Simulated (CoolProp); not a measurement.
A single-stage vapour-compression cycle with the fluid: evaporating at 214.15 K (dew point), condensing at 264.15 K (bubble point), superheat 2 K, subcooling 8 K, compressor efficiency 0.9, no pressure losses. The same conditions are run with several fluids, on thermodynamics alone (safety and materials aside).

Computed with CoolProp (reference Helmholtz-energy equation of state of each fluid (fluoroethane (R161): Wu 2012; C2F6 (R116): Lemmon 2006; CHF3 (R23): Penoncello 2003; CH2F2 (R32): Tillner-Roth 1997; R1234yf: Lemmon 2022; C3F8 (R218): Lemmon 2006)).

**Question.** Rank fluoroethane (R161), C2F6 (R116), CHF3 (R23), CH2F2 (R32), R1234yf, C3F8 (R218) by cooling COP, highest first.

**Answer.** fluoroethane (R161) (3.33), R1234yf (3.31), CH2F2 (R32) (3.19), C3F8 (R218) (3.05), CHF3 (R23) (3.03), C2F6 (R116) (2.78)

| fluid | pressure ratio | discharge temperature (K) | refrigerating effect (kJ/kg) | volumetric capacity (kJ/m³) |
|---|---|---|---|---|
| fluoroethane (R161) | 9.51 | 317.0 | 366 | 335 |
| C2F6 (R116) | 5.66 | 267.9 | 64.2 | 1370 |
| CHF3 (R23) | 5.95 | 309.6 | 162 | 2260 |
| CH2F2 (R32) | 8.79 | 347.0 | 323 | 663 |
| R1234yf | 10.3 | 277.4 | 147 | 211 |
| C3F8 (R218) | 9.35 | 264.2 | 73.2 | 257 |

The compression ends wet for: C3F8 (R218).
